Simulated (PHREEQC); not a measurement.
Solution (25 °C): 1.3 mol H2SO4 and 0.18 mol SrCl2 per kg of water. Closed to the air; pH follows from the charge balance.

Model: Pitzer model, pitzer.dat, run in PHREEQC.

Precipitation was switched off in this run.

Q: Predict the pH, density, osmotic coefficient.

A: pH -0.35; density 1.095 g/cm³; osmotic coefficient 1.026.

Q: In which forms is S present?

A: HSO4- 79 %, SO4-2 21 % of the S.

Saturation is exceeded, for instance for Celestite; the values hold only as long as no solid forms. Species that the database lacks are ignored. In brines, pH and single-ion activities rest on the MacInnes convention.
